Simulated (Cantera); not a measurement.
Feed: 1 mol SiO2, 1.6 mol CO, a varied amount of H2, equilibrated at 23.0 Pa.

Cantera equilibrium calculation (NASA polynomials, part measured and part estimated; ideal gas, pure solids and liquids). Candidate condensed phases: C, C6H6, C7H8, C8H18, H2O, Si, SiC, SiO2; 123 gas species. The tables hold silica as quartz up to 1696 K and as liquid above; real silica turns to tridymite and cristobalite and melts near 1996 K. Equilibrium is a limit: real reactors are often held back by kinetics, nucleation or transport.

### Question
What condenses at these points (T in K, n(H2) in mol): (1425, 4.7); (1825, 0.93); (1925, 2.5); (1675, 0.55); (2025, 2.8)?

### Answer
```csv
T (K),n(H2) in mol,condensed phases,Si condensed (%)
1425,4.7,SiO2,99.5
1825,0.93,SiO2,77.8
1925,2.5,SiO2,3.0
1675,0.55,SiO2,96.1
2025,2.8,gas only,0.0
```
